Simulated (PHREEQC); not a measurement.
Part of a PHREEQC output (ion-association model, wateq4f.dat) (species under 1e-09 mol/kgw left out):

```
Initial solution 1.

-----------------------------Solution composition------------------------------

	Elements           Molality       Moles

	Na                3.600e-03   3.600e-03
	P                 3.600e-03   3.600e-03
	S(6)              2.300e-03   2.300e-03

----------------------------Description of solution----------------------------

                                       pH  =   2.526      Charge balance
                                       pe  =   4.000
                        Activity of water  =   1.000
                 Ionic strength (mol/kgw)  =   8.726e-03
                       Mass of water (kg)  =   1.000e+00
                 Total alkalinity (eq/kg)  =  -4.600e-03
                       Temperature (°C)  =  20.00
                  Electrical balance (eq)  =   3.272e-14
 Percent error, 100*(Cat-|An|)/(Cat+|An|)  =   0.00
                               Iterations  =  10
                                  Total H  = 1.110242e+02
                                  Total O  = 5.552982e+01

----------------------------Distribution of species----------------------------

                                               Log       Log       Log    mole V
   Species          Molality    Activity  Molality  Activity     Gamma  cm³/mol

   H+              3.244e-03   2.979e-03    -2.489    -2.526    -0.037      0.00
   H2O             5.551e+01   9.998e-01     1.744    -0.000     0.000     18.05
Na            3.600e-03
   Na+             3.577e-03   3.252e-03    -2.446    -2.488    -0.041     (0)
   NaSO4-          2.260e-05   2.058e-05    -4.646    -4.686    -0.041     (0)
P             3.600e-03
   H2PO4-          2.618e-03   2.384e-03    -2.582    -2.623    -0.041     (0)
   H3PO4           9.823e-04   9.843e-04    -3.008    -3.007     0.001     (0)
   HPO4-2          7.044e-08   4.830e-08    -7.152    -7.316    -0.164     (0)
S(6)          2.300e-03
   SO4-2           1.904e-03   1.304e-03    -2.720    -2.885    -0.164     (0)
   HSO4-           3.736e-04   3.395e-04    -3.428    -3.469    -0.042     (0)
   NaSO4-          2.260e-05   2.058e-05    -4.646    -4.686    -0.041     (0)

------------------------------Saturation indices-------------------------------

  Phase               SI** log IAP   log K(293 K,   1 atm)

  H2(g)           -13.05    -16.18   -3.13  H2
  H2O(g)           -1.64     -0.00    1.64  H2O
  Mirabilite       -6.51     -7.86   -1.35  Na2SO4:10H2O
  O2(g)           -58.81    -61.66   -2.85  O2
  Thenardite       -7.69     -7.86   -0.17  Na2SO4

**For a gas, SI = log10(fugacity). Fugacity = pressure * phi / 1 atm.
  For ideal gases, phi = 1.
```

### Question
What share of the S does its main species hold, and what mean charge does dissolved S carry?

### Answer
SO4-2 holds 83 % of the S; over all its species the charge per S is -1.83.

This is a speciation only: nothing precipitates in the calculation. H3PO4, which wateq4f.dat lacks, is added to it with the constant of phreeqc.dat. Rows of some solids may be left out of the saturation table. The pe isn't typed and stays at its default of 4, so the indices of metals, sulfur and redox gases mean little.
